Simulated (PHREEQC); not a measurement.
PHREEQC input (Pitzer model, pitzer.dat):

```
SOLUTION 1
  temp 10
  units mmol/kgw
  pH 7 charge
  B 3.3
END
```

Output (species under 1e-10 mol/kgw left out):

```
Initial solution 1.

-----------------------------Solution composition------------------------------

	Elements           Molality       Moles

	B                 3.300e-03   3.300e-03

----------------------------Description of solution----------------------------

                                       pH  =   5.860      Charge balance
                                       pe  =   4.000
    Specific Conductance (µS/cm,  10°C)  = 0
                        Density (g/cm³)  =   0.99978
                               Volume (L)  =   1.00043
                        Activity of water  =   1.000
                 Ionic strength (mol/kgw)  =   1.383e-06
                       Mass of water (kg)  =   1.000e+00
                 Total alkalinity (eq/kg)  =   7.907e-20
                       Temperature (°C)  =  10.00
                  Electrical balance (eq)  =  -7.907e-20
 Percent error, 100*(Cat-|An|)/(Cat+|An|)  =  -0.00
                               Iterations  =   8
                         Gamma iterations  =   2
                      Osmotic coefficient  =   1.00000
                         Density of water  =   0.99970
                                  Total H  = 1.110223e+02
                                  Total O  = 5.551612e+01

----------------------------Distribution of species----------------------------

                                                    MacInnes  MacInnes
                                MacInnes       Log       Log       Log    mole V
   Species          Molality    Activity  Molality  Activity     Gamma  cm³/mol

   H+              1.383e-06   1.382e-06    -5.859    -5.860    -0.000      0.00
   OH-             2.133e-09   2.129e-09    -8.671    -8.672    -0.001     -5.04
   H2O             5.551e+01   9.999e-01     1.744    -0.000     0.000     18.02
B             3.300e-03
   B(OH)3          3.299e-03   3.299e-03    -2.482    -2.482    -0.000     37.81
   B(OH)4-         1.380e-06   1.377e-06    -5.860    -5.861    -0.001     (0)
   B3O3(OH)4-      7.729e-10   7.703e-10    -9.112    -9.113    -0.001     (0)

------------------------------Saturation indices-------------------------------

  Phase               SI** log IAP   log K(283 K,   1 atm)

  Boric_acid,s     -2.45     -2.48   -0.03  B(OH)3
  H2O(g)           -1.91     -0.00    1.91  H2O

**For a gas, SI = log10(fugacity). Fugacity = pressure * phi / 1 atm.
  For ideal gases, phi = 1.
```

Precipitation was switched off in this run. Species that the database lacks are ignored. Away from 25 °C the constants follow the database's enthalpies or fits; those with neither stay at their 25 °C values. Rows of some solids may be left out of the saturation table. The pe isn't typed and stays at its default of 4, so the indices of metals, sulfur and redox gases mean little. The printed conductance leaves out ions that have no diffusion coefficient in the database. Solids whose constants lack an enthalpy keep their 25 °C log K in the table.
